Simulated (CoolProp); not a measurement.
R1234yf at 219.41 K and 0.00457 MPa flows at 0.7 m/s in a round tube of 4.6 mm bore and 0.25 µm roughness, fully developed (64/Re and Nu = 3.66 if laminar; Colebrook and Gnielinski if turbulent). Each further row changes one setting.

Values from CoolProp's reference Helmholtz-energy equation of state, Lemmon 2022.

```
case              Reynolds number  Darcy friction factor  pressure drop (Pa/m)  heat-transfer coefficient (W/(m² K))  mass flow (kg/h)
----------------  ---------------  ---------------------  --------------------  ------------------------------------  ----------------
as stated                     102                  0.627                  9.57                                  5.87            0.0120
velocity 1.4 m/s              204                  0.314                  19.1                                  5.87            0.0240
diameter 9.2 mm               204                  0.314                  2.39                                  2.94            0.0480
```

Viscosity comes from a separate model (Bell 2016), an estimate that may be off by 10 % or more. Thermal conductivity comes from a separate model (Perkins 2011).
